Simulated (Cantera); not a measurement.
Premixed flame

A freely propagating, adiabatic, planar premixed flame of C2H4 : O2 : N2 = 1 : 2.14 : 9.64 (molar parts), unburnt at 550 K and 77000 Pa; mixture-averaged transport, grid criteria slope 0.08 and curve 0.16, no radiation.

Cantera simulation using GRI-Mech 3.0 (53 species, 325 reactions); the numbers are that mechanism's predictions, not measurements. GRI-Mech 3.0 was tuned for natural gas; its chemistry of ethylene as a main component is partial and can be far from experiment. Burning velocities carry a grid error of a few per cent, more on coarse grids.

| z (mm) | T (K) | u (m/s) | x C2H4 | x O2 | x H | x HCN | x C2H6 | x C2H |
|---|---|---|---|---|---|---|---|---|
| -1.00 | 550 | 1.80 | 0.0782 | 0.167 | <1e-8 | <1e-8 | <1e-8 | <1e-8 |
| -0.669 | 550 | 1.81 | 0.0781 | 0.167 | <1e-8 | <1e-8 | 5.45e-8 | <1e-8 |
| -0.502 | 552 | 1.82 | 0.0779 | 0.167 | <1e-8 | <1e-8 | 3.45e-7 | <1e-8 |
| -0.334 | 571 | 1.89 | 0.0771 | 0.164 | 4.80e-8 | 1.99e-8 | 6.43e-6 | <1e-8 |
| -0.167 | 823 | 2.78 | 0.0663 | 0.143 | 6.58e-5 | 6.05e-7 | 0.000224 | <1e-8 |
| -0.0836 | 1208 | 4.17 | 0.0443 | 0.107 | 0.000874 | 2.61e-6 | 0.000367 | 7.97e-8 |
| 0 | 1592 | 5.62 | 0.0179 | 0.0656 | 0.00310 | 8.18e-6 | 0.000120 | 3.00e-6 |
| 0.0836 | 1855 | 6.62 | 0.00361 | 0.0351 | 0.00629 | 1.82e-5 | 1.07e-5 | 1.27e-5 |
| 0.167 | 1991 | 7.13 | 0.000373 | 0.0176 | 0.00946 | 2.50e-5 | 4.41e-7 | 1.14e-5 |
| 0.334 | 2063 | 7.37 | 1.12e-6 | 0.00529 | 0.0132 | 1.78e-5 | <1e-8 | 9.16e-7 |
| 0.669 | 2086 | 7.42 | <1e-8 | 0.00209 | 0.0143 | 4.72e-6 | <1e-8 | <1e-8 |
| 1.34 | 2107 | 7.48 | <1e-8 | 0.00154 | 0.0132 | 4.98e-7 | <1e-8 | <1e-8 |
| 2.68 | 2134 | 7.56 | <1e-8 | 0.00116 | 0.0111 | 1.92e-8 | <1e-8 | <1e-8 |
x: mole fraction of selected species; z is measured from the peak of heat release.

```json
{
  "laminar_burning_velocity": "180 cm/s",
  "thermal_thickness": "0.334 mm",
  "peak x(H)": "0.0143",
  "peak x(HCN)": "2.53e-5",
  "peak x(C2H6)": "0.000383",
  "peak x(C2H)": "1.42e-5"
}
```
